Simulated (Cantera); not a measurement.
Input: 1 mol CO, 0.012 mol NH3, a varied amount of H2, equilibrated at 1.00 bar.

Equilibrium computed with Cantera from the NASA thermochemical tables; the gas is ideal and each condensed phase is pure. Candidate condensed phases: C, C6H6, C7H8, C8H18, H2O; 136 gas species. Kinetics and transport are ignored.

### Question
What condenses at these points (T in K, n(H2) in mol): (1125, 3.7); (975, 1.4); (975, 9.5); (950, 5.9); (900, 1.1)?

### Answer
| T (K) | n(H2) in mol | condensed phases | C condensed (%) |
|---|---|---|---|
| 1125 | 3.7 | gas only | 0.0 |
| 975 | 1.4 | C | 24.2 |
| 975 | 9.5 | gas only | 0.0 |
| 950 | 5.9 | gas only | 0.0 |
| 900 | 1.1 | C | 41.7 |
